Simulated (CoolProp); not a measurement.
A single-stage vapour-compression cycle with the fluid: evaporating at 234.15 K (dew point), condensing at 278.15 K (bubble point), superheat 8 K, subcooling 8 K, compressor efficiency 0.85, no pressure losses. The same conditions are run with several fluids, on thermodynamics alone (safety and materials aside).

Computed with CoolProp (reference Helmholtz-energy equation of state of each fluid (R1234ze(E): Thol 2016; nitrous oxide: Lemmon 2006; R142b: Lemmon 2006; vinyl chloride: Thol 2022; R21: Platzer 1990; fluoroethane (R161): Wu 2012)). The equations of Platzer and Polt are older, rougher fits.

```
fluid                cooling COP  pressure ratio  discharge temperature (K)  refrigerating effect (kJ/kg)  volumetric capacity (kJ/m³)
-------------------  -----------  --------------  -------------------------  ----------------------------  ---------------------------
R1234ze(E)                  4.01            6.69                      296.8                           167                          373
nitrous oxide               3.49            3.64                      338.5                           247                         5910
R142b                       4.07            6.91                      308.3                           202                          257
vinyl chloride              4.00            6.53                      342.0                           328                          326
R21                         4.03            8.62                      342.0                           232                          120
fluoroethane (R161)         3.97            5.42                      324.8                           362                          843
```
